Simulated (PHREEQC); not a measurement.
Make-up at 15 °C: 0.005 mol HF, 0.0012 mol NaF, 0.00012 mol H4SiO4 and 0.035 mol H3PO4 per kg of water. It is in equilibrium with CO2 at log p = 0 (atm). Otherwise closed; pH follows from the charge balance.

Equilibrium calculation in PHREEQC: ion-association model, phreeqc.dat.

Task: The ionic strength comes out as 0.0151 mol/kgw. What activity coefficients do Na+, SiF6-2, H2PO4-, H+, HF2- get?

Result: Na+ 0.89, SiF6-2 0.62, H2PO4- 0.89, H+ 0.90, HF2- 0.89.

Precipitation was switched off in this run. SiF6-2 is the database's only silicon fluoride.
